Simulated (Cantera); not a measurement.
What does this Cantera script print?

```python
import numpy as np
import cantera as ct

gas_names = [...]  # 93 gases of nasa_gas.yaml made of C, H, N, Ti
cond_names = """
    C(gr) C6H6(L) C7H8(L) C8H18(L),n-octa Ti(a) Ti(b) Ti(L) TiC(s) TiC(L) TiN(s) TiN(L)
""".split()


# ... load() reads the species with a 1 bar reference pressure and builds the phases ...
atoms = {
    'Ti(NMe2)4': {'Ti': 1, 'C': 8, 'H': 24, 'N': 4},
    'N2': {'N': 2},
}
top_T = {'C(gr)': 4500}  # K; cautious upper limits of use, not melting points


# ... equilibrate(T, P, feed) seeds the gas with the atoms and calls Mixture.equilibrate('TP', solver="vcs", rtol=1e-11, max_steps=5000) ...
results = []
feed = {'Ti(NMe2)4': 1, 'N2': 18}  # mol
T = 1723.15  # K
for P in [10, 28, 77, 220, 600, 1700, 4600, 13000, 36000, 100000]:
    mix = equilibrate(T, P, feed)
    results.append((T, P, feed, dict(zip(mix.species_names, mix.species_moles))))
    x = sorted(zip(gas.X, gas.species_names), reverse=True)
    print(f"T = {T:g} K  P = {P:g} Pa  gas = {mix.phase_moles(0):.4g} mol")
    print("   x: " + "  ".join(f"{s} {v:.3e}" for v, s in x if v > 0.0001))
    print("   condensed (mol): " + ("  ".join(f"{mix.phase(i).name} {mix.phase_moles(i):.4g}"
          for i in range(1, mix.n_phases) if mix.phase_moles(i) > 1e-12) or "none"))
```

Output:

```
T = 1723.15 K  P = 10 Pa  gas = 32.18 mol
   x: N2 6.205e-01  H2 3.663e-01  H 1.105e-02  HCN 1.979e-03
   condensed (mol): C(gr) 6.932  TiC(s) 1
T = 1723.15 K  P = 28 Pa  gas = 32.11 mol
   x: N2 6.219e-01  H2 3.694e-01  H 6.633e-03  HCN 1.989e-03
   condensed (mol): C(gr) 6.932  TiC(s) 1
T = 1723.15 K  P = 77 Pa  gas = 32.06 mol
   x: N2 6.227e-01  H2 3.712e-01  H 4.009e-03  HCN 1.996e-03
   condensed (mol): C(gr) 6.932  TiC(s) 1
T = 1723.15 K  P = 220 Pa  gas = 32.04 mol
   x: N2 6.232e-01  H2 3.723e-01  H 2.376e-03  HCN 1.999e-03
   condensed (mol): C(gr) 6.932  TiC(s) 1
T = 1723.15 K  P = 600 Pa  gas = 32.02 mol
   x: N2 6.235e-01  H2 3.729e-01  HCN 2.002e-03  H 1.440e-03
   condensed (mol): C(gr) 6.932  TiC(s) 1
T = 1723.15 K  P = 1700 Pa  gas = 32.01 mol
   x: N2 6.237e-01  H2 3.733e-01  HCN 2.003e-03  H 8.558e-04
   condensed (mol): C(gr) 6.932  TiC(s) 1
T = 1723.15 K  P = 4600 Pa  gas = 32.01 mol
   x: N2 6.238e-01  H2 3.736e-01  HCN 2.004e-03  H 5.204e-04
   condensed (mol): C(gr) 6.931  TiC(s) 1
T = 1723.15 K  P = 13000 Pa  gas = 32 mol
   x: N2 6.239e-01  H2 3.737e-01  HCN 2.004e-03  H 3.096e-04
   condensed (mol): C(gr) 6.931  TiC(s) 1
T = 1723.15 K  P = 36000 Pa  gas = 31.5 mol
   x: N2 6.180e-01  H2 3.797e-01  HCN 2.010e-03  H 1.875e-04
   condensed (mol): C(gr) 7.931  TiN(s) 1
T = 1723.15 K  P = 100000 Pa  gas = 31.5 mol
   x: N2 6.181e-01  H2 3.796e-01  HCN 2.010e-03  CH4 1.449e-04  H 1.125e-04
   condensed (mol): C(gr) 7.928  TiN(s) 1
```

Equilibrium computed with Cantera from the NASA thermochemical tables; the gas is ideal and each condensed phase is pure. The feed counts by its element totals alone. TiN, TiC: taken at fixed stoichiometry. Condensed phases not in the tables: solid solutions among these carbides, nitrides and lower oxides.
